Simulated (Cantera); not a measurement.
Standard-state values (1 bar) from the NASA 1993 polynomials, evaluated with Cantera. Values are per mole of reaction as written; species without (g) are pure solids or liquids, kept so even where they would boil at 1 bar.

Question: Between 300 and 1298 K, where is each reaction favourable under standard conditions?
- O₂(g) + 2 H(g) + 2 Cs = 2 CsOH

Answer: 
- O₂(g) + 2 H(g) + 2 Cs = 2 CsOH: ΔG° is -1147 kJ at 300 K and -782 kJ at 1298 K; it stays negative (K > 1). ΔH° is -1225 kJ and ΔS° -342 J/K at 1298 K.
